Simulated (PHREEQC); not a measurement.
PHREEQC input (ion-association model, phreeqc.dat):

```
SOLUTION 1
  temp 17
  units mol/kgw
  pH 7 charge
  Cl 0.083
  S(6) 0.387
  Mn(2) 0.37
  Mg 0.017
END
```

Output (species under 1e-12 mol/kgw left out):

```
Initial solution 1.

-----------------------------Solution composition------------------------------

	Elements           Molality       Moles

	Cl                8.300e-02   8.300e-02
	Mg                1.700e-02   1.700e-02
	Mn(2)             3.700e-01   3.700e-01
	S(6)              3.870e-01   3.870e-01

----------------------------Description of solution----------------------------

                                       pH  =   1.716      Charge balance
                                       pe  =   4.000
    Specific Conductance (µS/cm,  17°C)  = 26497
                        Density (g/cm³)  =   1.05229
                               Volume (L)  =   1.00822
                        Activity of water  =   0.988
                 Ionic strength (mol/kgw)  =   8.302e-01
                       Mass of water (kg)  =   1.000e+00
                 Total alkalinity (eq/kg)  =  -8.300e-02
                       Temperature (°C)  =  17.00
                  Electrical balance (eq)  =  -5.513e-11
 Percent error, 100*(Cat-|An|)/(Cat+|An|)  =  -0.00
                               Iterations  =   9
                                  Total H  = 1.110954e+02
                                  Total O  = 5.705422e+01

----------------------------Distribution of species----------------------------

                                               Log       Log       Log    mole V
   Species          Molality    Activity  Molality  Activity     Gamma  cm³/mol

   H+              2.561e-02   1.922e-02    -1.592    -1.716    -0.124      0.00
   H2O             5.551e+01   9.880e-01     1.744    -0.005     0.000     18.04
Cl            8.300e-02
   Cl-             7.060e-02   4.392e-02    -1.151    -1.357    -0.206     18.54
   MnCl+           1.214e-02   7.948e-03    -1.916    -2.100    -0.184     -5.10
   MnCl2           1.259e-04   1.524e-04    -3.900    -3.817     0.083     96.94
   MnCl3-          2.816e-06   1.843e-06    -5.550    -5.734    -0.184     46.26
Mg            1.700e-02
   MgSO4           9.591e-03   1.161e-02    -2.018    -1.935     0.083      5.50
   Mg+2            7.409e-03   2.192e-03    -2.130    -2.659    -0.529    -20.09
Mn(2)         3.700e-01
   Mn+2            2.020e-01   4.442e-02    -0.695    -1.352    -0.658    -16.35
   MnSO4           1.557e-01   1.885e-01    -0.808    -0.725     0.083     26.53
   MnCl+           1.214e-02   7.948e-03    -1.916    -2.100    -0.184     -5.10
   MnCl2           1.259e-04   1.524e-04    -3.900    -3.817     0.083     96.94
   MnCl3-          2.816e-06   1.843e-06    -5.550    -5.734    -0.184     46.26
   MnOH+           4.588e-11   3.003e-11   -10.338   -10.522    -0.184     (0)
S(6)          3.870e-01
   SO4-2           1.643e-01   2.792e-02    -0.784    -1.554    -0.770     16.36
   MnSO4           1.557e-01   1.885e-01    -0.808    -0.725     0.083     26.53
   HSO4-           5.739e-02   4.408e-02    -1.241    -1.356    -0.115     40.37
   MgSO4           9.591e-03   1.161e-02    -2.018    -1.935     0.083      5.50

------------------------------Saturation indices-------------------------------

  Phase               SI** log IAP   log K(290 K,   1 atm)

  H2(g)           -11.47    -14.55   -3.08  H2
  H2O(g)           -1.72     -0.01    1.71  H2O
  Hausmannite     -45.41     17.65   63.06  Mn3O4
  Manganite       -17.55      7.79   25.34  MnOOH
  O2(g)           -63.12    -65.95   -2.83  O2
  Pyrochroite     -13.13      2.07   15.20  Mn(OH)2
  Pyrolusite      -29.20     13.50   42.70  MnO2:H2O

**For a gas, SI = log10(fugacity). Fugacity = pressure * phi / 1 atm.
  For ideal gases, phi = 1.
```

This is a speciation only: nothing precipitates in the calculation. Ionic strength above about 0.7 mol/kgw puts this run outside the model's range. Rows of some solids may be left out of the saturation table. The pe isn't typed and stays at its default of 4, so the indices of metals, sulfur and redox gases mean little. Solids whose constants lack an enthalpy keep their 25 °C log K in the table.
